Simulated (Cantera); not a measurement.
## Metals in furnace atmospheres: Al + NH₃ + CO

Feed: 1 mol Al, 4.2 mol NH₃, 3.8 mol CO, at 10000 Pa.

These are equilibrium values from Cantera (NASA tables, ideal gas, pure condensed phases), not measurements of a reactor. Candidate condensed phases: Al, AlN, Al₂O₃, C, C₆H₆, C₇H₈, C₈H₁₈, H₂O; 148 gas species. Mutual solubility and eutectic melting of coexisting phases are not modelled. Condensed phases not in the tables: aluminium oxynitride. Kinetics and transport are ignored.

```csv
T (K),x H₂,x CO,x N₂,x H,x HCN,x CH₄,x Al,n Al₂O₃(s),n C(graphite),n AlN(s)
1250,0.588,0.215,0.196,1.17e-6,4.31e-5,0.000380,<1e-12,0.500,1.50,0
1300,0.588,0.215,0.196,2.68e-6,7.04e-5,0.000272,<1e-12,0.500,1.50,0
1350,0.588,0.215,0.196,5.78e-6,0.000111,0.000200,<1e-12,0.500,1.50,0
1400,0.588,0.215,0.196,1.18e-5,0.000169,0.000150,1.22e-12,0.500,1.50,0
1450,0.588,0.215,0.196,2.29e-5,0.000249,0.000114,2.24e-11,0.500,1.50,0
1500,0.588,0.215,0.196,4.27e-5,0.000359,8.90e-5,3.36e-10,0.500,1.50,0
1550,0.588,0.215,0.196,7.64e-5,0.000505,7.04e-5,4.22e-9,0.500,1.49,0
1600,0.588,0.215,0.196,0.000132,0.000695,5.65e-5,4.51e-8,0.500,1.49,0
1650,0.588,0.215,0.196,0.000220,0.000937,4.60e-5,4.16e-7,0.500,1.49,0
1700,0.549,0.300,0.149,0.000345,0.00105,3.30e-5,2.04e-6,0.120,0.345,0.761
1750,0.538,0.324,0.137,0.000539,0.000913,1.86e-5,7.67e-6,0.00394,0,0.992
1800,0.538,0.324,0.137,0.000830,0.000763,1.02e-5,2.57e-5,0.00321,0,0.993
1850,0.537,0.324,0.137,0.00125,0.000645,5.78e-6,8.06e-5,0.00258,0,0.993
1900,0.537,0.324,0.137,0.00184,0.000550,3.37e-6,0.000238,0.00182,0,0.991
```
x: gas mole fraction; n: condensed amount in mol.

From 1250 K to 1650 K the condensed part is Al₂O₃(s) + C(graphite). At 1700 K the condensed part is AlN(s) + Al₂O₃(s) + C(graphite). From 1750 K to 1900 K the condensed part is AlN(s) + Al₂O₃(s).
